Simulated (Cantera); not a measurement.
## Thermodynamics of metals in furnace atmospheres, feed Ti + CO + N2

Input: 1 mol Ti, 0.1 mol CO, 19 mol N2, equilibrated at 0.140 bar.

Cantera equilibrium calculation (NASA polynomials, part measured and part estimated; ideal gas, pure solids and liquids). Candidate condensed phases: C, Ti, TiC, TiN, TiO, TiO2, Ti2O3, Ti3O5, Ti4O7; 27 gas species. TiN: taken at fixed stoichiometry. The numbers say what is thermodynamically allowed, not how fast it happens.

```tsv
T (K)	log p N2	log p CO	log p CO2	log p CN	log p C2N2	n C(graphite)	n TiN(s)	n TiO2(rutile)
925	-0.85	-4.13	-7.79	<-12	<-12	0.0902	0.955	0.0451
1025	-0.86	-3.12	-6.71	<-12	<-12	2.59e-5	1.00	0
1125	-0.86	-3.12	-7.48	<-12	<-12	0	1.00	0
1225	-0.86	-3.12	-8.12	<-12	-11.76	0	1.00	0
1325	-0.86	-3.12	-8.66	-12.48	-10.75	0	1.00	0
1425	-0.86	-3.12	-9.12	-11.27	-9.89	0	1.00	0
1525	-0.86	-3.12	-9.28	-10.46	-9.61	0	1.00	0
1625	-0.86	-3.12	-9.26	-9.90	-9.68	0	1.00	0
1725	-0.86	-3.12	-9.20	-9.46	-9.84	0	1.00	0
1825	-0.86	-3.12	-9.07	-9.14	-10.12	0	1.00	0
```
log p: log10 of the partial pressure in bar; n: condensed amount in mol.

At 925 K the condensed part is C(graphite) + TiN(s) + TiO2(rutile). At 1025 K the condensed part is C(graphite) + TiN(s). From 1125 K to 1825 K the condensed part is TiN(s).
